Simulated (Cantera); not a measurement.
Standard-state values (1 bar) from the NASA 1993 polynomials, evaluated with Cantera. Values are per mole of reaction as written; species without (g) are pure solids or liquids, kept so even where they would boil at 1 bar.

Task: Between 300 and 1298 K, where is each reaction favourable under standard conditions?
- 5 N(g) + Cr2O3 = 3 NO(g) + 2 CrN

Result: 
- 5 N(g) + Cr2O3 = 3 NO(g) + 2 CrN: ΔG° is -1147 kJ at 300 K and -981 kJ at 1298 K; it stays negative (K > 1). ΔH° is -1215 kJ and ΔS° -180 J/K at 1298 K.
